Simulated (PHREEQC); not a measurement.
Predominance of Cd at 25 °C: total Cd 0.0007 mol/kgw, in an inert sodium salt; pH is set by adding NaOH or an inert acid, and the ionic strength runs from 0.014 to 0.41 mol/kgw over the map. No CO2 enters from the air. The second axis is log10 of total C(4) in mol/kgw; Cd is present as Cd, under 0.21 atm of O2. Solids allowed: Cd(OH)2, Otavite. Others were left out.  Each point names the form that holds most of the Cd.

Model: ion-association model, wateq4f.dat, run in PHREEQC.

### Question
Which form predominates at each of these points? (1) pH 6.17, log total C(4) -1.33; (2) pH 6.17, log total C(4) -4.67; (3) pH 12, log total C(4) -4; (4) pH 10.33, log total C(4) -5; (5) pH 3.67, log total C(4) -3.67; (6) pH 10.33, log total C(4) -1.67.

### Answer
(1) Otavite (solid); (2) Cd+2; (3) Cd(OH)2 (solid); (4) Cd(OH)2 (solid); (5) Cd+2; (6) Otavite (solid).

Phases and species missing from the database can't appear, and slow reactions may keep a real system off this map.
